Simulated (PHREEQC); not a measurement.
Part of a PHREEQC output (Pitzer model, pitzer.dat) (species under 1e-09 mol/kgw left out):

```
Initial solution 1.

-----------------------------Solution composition------------------------------

	Elements           Molality       Moles

	B                 2.960e-02   2.960e-02
	Na                1.423e+00   1.423e+00
	S(6)              7.040e-01   7.040e-01

----------------------------Description of solution----------------------------

                                       pH  =   8.895      Charge balance
                                       pe  =   4.000
    Specific Conductance (µS/cm,  25°C)  = 67587
                        Density (g/cm³)  =   1.08192
                               Volume (L)  =   1.01894
                        Activity of water  =   0.975
                 Ionic strength (mol/kgw)  =   2.127e+00
                       Mass of water (kg)  =   1.000e+00
                 Total alkalinity (eq/kg)  =   1.480e-02
                       Temperature (°C)  =  25.00
                  Electrical balance (eq)  =   1.472e-13
 Percent error, 100*(Cat-|An|)/(Cat+|An|)  =   0.00
                               Iterations  =  15
                         Gamma iterations  =   4
                      Osmotic coefficient  =   0.66495
                         Density of water  =   0.99704
                                  Total H  = 1.111146e+02
                                  Total O  = 5.842508e+01

----------------------------Distribution of species----------------------------

                                                    MacInnes  MacInnes
                                MacInnes       Log       Log       Log    mole V
   Species          Molality    Activity  Molality  Activity     Gamma  cm³/mol

   OH-             1.416e-05   7.744e-06    -4.849    -5.111    -0.262     -0.45
   H+              2.984e-09   1.274e-09    -8.525    -8.895    -0.370      0.00
   H2O             5.551e+01   9.745e-01     1.744    -0.011     0.000     18.07
B             2.960e-02
   B(OH)4-         1.453e-02   5.172e-03    -1.838    -2.286    -0.448     (0)
   B(OH)3          1.438e-02   1.172e-02    -1.842    -1.931    -0.089     39.23
   B3O3(OH)4-      1.714e-04   3.947e-05    -3.766    -4.404    -0.638     (0)
   B4O5(OH)4-2     4.376e-05   9.235e-07    -4.359    -6.035    -1.676     (0)
Na            1.423e+00
   Na+             1.423e+00   6.792e-01     0.153    -0.168    -0.321      0.19
S(6)          7.040e-01
   SO4-2           7.040e-01   3.814e-02    -0.152    -1.419    -1.266     21.50
   HSO4-           8.730e-09   4.628e-09    -8.059    -8.335    -0.276     41.44

------------------------------Saturation indices-------------------------------

  Phase               SI** log IAP   log K(298 K,   1 atm)

  Borax            -2.79      9.67   12.46  Na2(B4O5(OH)4):8H2O
  Boric_acid,s     -1.90     -1.93   -0.03  B(OH)3
  H2O(g)           -1.51     -0.01    1.50  H2O
  Mirabilite       -0.63     -1.87   -1.24  Na2SO4:10H2O
  NaB5O8:5H2O      -6.80     -0.91    5.89  NaB5O8:5H2O
  NaBO2:4H2O       -2.81      6.76    9.57  NaBO2:4H2O
  Thenardite       -1.45     -1.75   -0.30  Na2SO4

**For a gas, SI = log10(fugacity). Fugacity = pressure * phi / 1 atm.
  For ideal gases, phi = 1.
```

**Question.** What share of the B does its main species hold, and what mean charge does dissolved B carry?

**Answer.** B(OH)4- holds 49 % of the B; over all its species the charge per B is -0.50.

Precipitation was switched off in this run. In brines, pH and single-ion activities rest on the MacInnes convention. Rows of some solids may be left out of the saturation table. The pe isn't typed and stays at its default of 4, so the indices of metals, sulfur and redox gases mean little.
